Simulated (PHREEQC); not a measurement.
PHREEQC input (ion-association model, phreeqc.dat):

```
SOLUTION 1
  temp 25
  units mmol/kgw
  pH 7 charge
  P 1.5
  Na 1.5
  S(6) 40
  C(4) 1 CO2(g) -2
END
```

Output:

```
Initial solution 1.

-----------------------------Solution composition------------------------------

	Elements           Molality       Moles

	C(4)              3.352e-04   3.352e-04  Equilibrium with CO2(g)
	Na                1.500e-03   1.500e-03
	P                 1.500e-03   1.500e-03
	S(6)              4.000e-02   4.000e-02

----------------------------Description of solution----------------------------

                                       pH  =   1.365      Charge balance
                                       pe  =   4.000
    Specific Conductance (µS/cm,  25°C)  = 18056
                        Density (g/cm³)  =   0.99977
                               Volume (L)  =   1.00435
                        Activity of water  =   0.998
                 Ionic strength (mol/kgw)  =   6.504e-02
                       Mass of water (kg)  =   1.000e+00
                 Total alkalinity (eq/kg)  =  -8.000e-02
                       Total CO2 (mol/kg)  =   3.352e-04
                       Temperature (°C)  =  25.00
                  Electrical balance (eq)  =  -2.429e-17
 Percent error, 100*(Cat-|An|)/(Cat+|An|)  =  -0.00
                               Iterations  =  11
                                  Total H  = 1.110954e+02
                                  Total O  = 5.567289e+01

----------------------------Distribution of species----------------------------

                                               Log       Log       Log    mole V
   Species          Molality    Activity  Molality  Activity     Gamma  cm³/mol

   H+              5.118e-02   4.315e-02    -1.291    -1.365    -0.074      0.00
   OH-             2.952e-13   2.342e-13   -12.530   -12.630    -0.101     -3.83
   H2O             5.551e+01   9.984e-01     1.744    -0.001     0.000     18.07
C(4)          3.352e-04
   CO2             3.352e-04   3.403e-04    -3.475    -3.468     0.007     34.43
   HCO3-           4.304e-09   3.502e-09    -8.366    -8.456    -0.090     25.04
   (CO2)2          2.094e-09   2.125e-09    -8.679    -8.673     0.007     68.87
   NaHCO3          2.296e-12   2.331e-12   -11.639   -11.633     0.007      1.80
   CO3-2           8.684e-18   3.806e-18   -17.061   -17.419    -0.358     -4.40
   NaCO3-          1.041e-19   8.388e-20   -18.983   -19.076    -0.094     -0.52
H(0)          2.597e-14
   H2              1.298e-14   1.318e-14   -13.887   -13.880     0.007     28.61
Na            1.500e-03
   Na+             1.461e-03   1.183e-03    -2.835    -2.927    -0.092     -1.17
   NaSO4-          3.861e-05   3.141e-05    -4.413    -4.503    -0.090     15.74
   NaHCO3          2.296e-12   2.331e-12   -11.639   -11.633     0.007      1.80
   NaHPO4-         8.176e-13   6.653e-13   -12.087   -12.177    -0.090     38.19
   NaCO3-          1.041e-19   8.388e-20   -18.983   -19.076    -0.094     -0.52
   NaOH            2.731e-26   2.772e-26   -25.564   -25.557     0.007     (0)
O(0)          0.000e+00
   O2              0.000e+00   0.000e+00   -64.628   -64.621     0.007     30.40
P             1.500e-03
   H3PO4           1.254e-03   1.273e-03    -2.902    -2.895     0.007     47.41
   H2PO4-          2.462e-04   2.003e-04    -3.609    -3.698    -0.090     33.49
   HPO4-2          6.707e-10   2.883e-10    -9.173    -9.540    -0.367      7.55
   NaHPO4-         8.176e-13   6.653e-13   -12.087   -12.177    -0.090     38.19
   PO4-3           2.268e-20   3.012e-21   -19.644   -20.521    -0.877    -21.41
S(6)          4.000e-02
   HSO4-           2.757e-02   2.222e-02    -1.560    -1.653    -0.094     40.48
   SO4-2           1.240e-02   5.296e-03    -1.907    -2.276    -0.369     15.36
   NaSO4-          3.861e-05   3.141e-05    -4.413    -4.503    -0.090     15.74

------------------------------Saturation indices-------------------------------

  Phase               SI** log IAP   log K(298 K,   1 atm)

  CO2(g)           -2.00     -3.47   -1.47  CO2	 Pressure   0.0 atm, phi 1.000
  H2(g)           -10.78    -13.88   -3.10  H2
  H2O(g)           -1.50     -0.00    1.50  H2O
  O2(g)           -61.73    -64.62   -2.89  O2

**For a gas, SI = log10(fugacity). Fugacity = pressure * phi / 1 atm.
  For ideal gases, phi = 1.
```

This is a speciation only: nothing precipitates in the calculation. Complexes and solids missing from the database can't appear. Rows of some solids may be left out of the saturation table. The pe isn't typed and stays at its default of 4, so the indices of metals, sulfur and redox gases mean little.
